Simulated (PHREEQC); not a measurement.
Solution A (0.0011 mol BaCl2, 4.8e-05 mol CO2 and 0.00033 mol NaCl per kg of water) is mixed with solution B (0.0038 mol/kgw H2SO4 and 0.003 mol/kgw MnSO4) at 25 °C; shares are by mass of water, 1 kg in all. No CO2 enters from the air. The run lets Barite, Burkeite, Halite, Mirabilite, Nahcolite, Natron, Thenardite, Trona precipitate or redissolve, and no other solid.

Model: Pitzer model, pitzer.dat, run in PHREEQC.

```json
[
 {"share of solution B": "0", "pH": "5.35", "Barite (mol)": "0", "S in solution (mol/kgw)": "0", "Ba+2 (mol/kgw)": "0.00110", "CO2 (mol/kgw)": "4.33e-5", "SO4-2 (mol/kgw)": "0", "HSO4- (mol/kgw)": "0"},
 {"share of solution B": "0.1", "pH": "3.14", "Barite (mol)": "0.000679", "S in solution (mol/kgw)": "8.04e-7", "Ba+2 (mol/kgw)": "0.000311", "CO2 (mol/kgw)": "4.32e-5", "SO4-2 (mol/kgw)": "7.62e-7", "HSO4- (mol/kgw)": "4.24e-8"},
 {"share of solution B": "0.2", "pH": "2.86", "Barite (mol)": "0.000879", "S in solution (mol/kgw)": "0.000481", "Ba+2 (mol/kgw)": "5.94e-7", "CO2 (mol/kgw)": "3.84e-5", "SO4-2 (mol/kgw)": "?", "HSO4- (mol/kgw)": "4.48e-5"},
 {"share of solution B": "0.3", "pH": "2.71", "Barite (mol)": "0.000770", "S in solution (mol/kgw)": "0.00127", "Ba+2 (mol/kgw)": "2.65e-7", "CO2 (mol/kgw)": "3.36e-5", "SO4-2 (mol/kgw)": "0.00112", "HSO4- (mol/kgw)": "0.000154"},
 {"share of solution B": "0.4", "pH": "2.60", "Barite (mol)": "0.000660", "S in solution (mol/kgw)": "0.00206", "Ba+2 (mol/kgw)": "1.87e-7", "CO2 (mol/kgw)": "2.88e-5", "SO4-2 (mol/kgw)": "0.00176", "HSO4- (mol/kgw)": "0.000298"},
 {"share of solution B": "0.5", "pH": "2.52", "Barite (mol)": "0.000550", "S in solution (mol/kgw)": "0.00285", "Ba+2 (mol/kgw)": "1.51e-7", "CO2 (mol/kgw)": "2.40e-5", "SO4-2 (mol/kgw)": "0.00238", "HSO4- (mol/kgw)": "0.000467"},
 {"share of solution B": "0.6", "pH": "?", "Barite (mol)": "0.000440", "S in solution (mol/kgw)": "0.00364", "Ba+2 (mol/kgw)": "1.30e-7", "CO2 (mol/kgw)": "1.92e-5", "SO4-2 (mol/kgw)": "0.00298", "HSO4- (mol/kgw)": "?"},
 {"share of solution B": "0.7", "pH": "2.41", "Barite (mol)": "0.000330", "S in solution (mol/kgw)": "0.00443", "Ba+2 (mol/kgw)": "1.17e-7", "CO2 (mol/kgw)": "1.44e-5", "SO4-2 (mol/kgw)": "0.00357", "HSO4- (mol/kgw)": "0.000864"},
 {"share of solution B": "0.8", "pH": "2.36", "Barite (mol)": "0.000220", "S in solution (mol/kgw)": "0.00522", "Ba+2 (mol/kgw)": "?", "CO2 (mol/kgw)": "9.60e-6", "SO4-2 (mol/kgw)": "0.00413", "HSO4- (mol/kgw)": "0.00109"},
 {"share of solution B": "0.9", "pH": "2.32", "Barite (mol)": "?", "S in solution (mol/kgw)": "0.00601", "Ba+2 (mol/kgw)": "?", "CO2 (mol/kgw)": "4.80e-6", "SO4-2 (mol/kgw)": "0.00469", "HSO4- (mol/kgw)": "0.00132"},
 {"share of solution B": "1", "pH": "2.28", "Barite (mol)": "0", "S in solution (mol/kgw)": "0.00680", "Ba+2 (mol/kgw)": "0", "CO2 (mol/kgw)": "0", "SO4-2 (mol/kgw)": "0.00523", "HSO4- (mol/kgw)": "0.00157"}
]
```

Complete the blanks.


- 0.2, SO4-2 (mol/kgw): 0.000436
- 0.6, pH: 2.46
- 0.6, HSO4- (mol/kgw): 0.000657
- 0.8, Ba+2 (mol/kgw): 1.07e-7
- 0.9, Barite (mol): 0.000110
- 0.9, Ba+2 (mol/kgw): 1.00e-7

Complexes and solids missing from the database can't appear.
